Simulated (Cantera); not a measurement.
Charge: 1 mol SiH2Cl2, 0.82 mol CH4, a varied amount of H2, equilibrated at 19000 Pa.

These are equilibrium values from Cantera (NASA tables, ideal gas, pure condensed phases), not measurements of a reactor. Candidate condensed phases: C, C6H6, C7H8, C8H18, Si, SiC; 109 gas species. Mutual solubility and eutectic melting of coexisting phases are not modelled. The tables' values for SiCl3 are old estimates. Rates play no part.

Stable condensed phases, one row left out:

```
T in K \ n(H2) in mol
          110  240  380  510  640  770  900 1000 1200
   2473     A    A    A    A    A    A    A    A    A
   2373     B    A    A    A    A    A    A    A    A
   2173     B    B    B    B    B    B    B    B    B
   2073     C    B    B    B    B    B    B    B    B
   1973     C    C    C    B    B    B    B    B    B
   1873     C    C    C    C    C    C    C    C    C
   1773     C    C    C    C    C    C    C    C    C
   1673     C    C    C    C    C    C    C    C    C
   1573     C    C    C    C    C    C    C    C    C
   1473     C    C    C    C    C    C    C    C    C
   1373     C    C    C    C    C    C    C    C    C
```

A: gas only; B: SiC; C: Si + SiC.

Q: Give the row for 2273 K.

A: 110: SiC; 240: SiC; 380: SiC; 510: SiC; 640: gas only; 770: gas only; 900: gas only; 1000: gas only; 1200: gas only.
